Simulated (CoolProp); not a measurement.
A single-stage vapour-compression cycle with R1234ze(E): evaporating at 264.15 K (dew point), condensing at 297.15 K (bubble point), superheat 0 K, subcooling 2 K, compressor efficiency 0.85, no pressure losses. Each further row changes one setting.

Computed with CoolProp (reference Helmholtz-energy equation of state, Thol 2016).

| case | cooling COP | pressure ratio | discharge temperature (K) | refrigerating effect (kJ/kg) | volumetric capacity (kJ/m³) |
|---|---|---|---|---|---|
| as stated | 5.90 | 3.15 | 300.2 | 148 | 1250 |
| evaporating temperature 269.15 K | 7.25 | 2.59 | 299.5 | 152 | 1540 |
| condensing temperature 292.15 K | 7.15 | 2.70 | 295.1 | 155 | 1310 |
| subcooling 7 K | 6.17 | 3.15 | 300.2 | 155 | 1310 |
| superheat 10 K | 5.95 | 3.15 | 310.4 | 157 | 1270 |
| compressor efficiency 0.75 | 5.21 | 3.15 | 303.7 | 148 | 1250 |
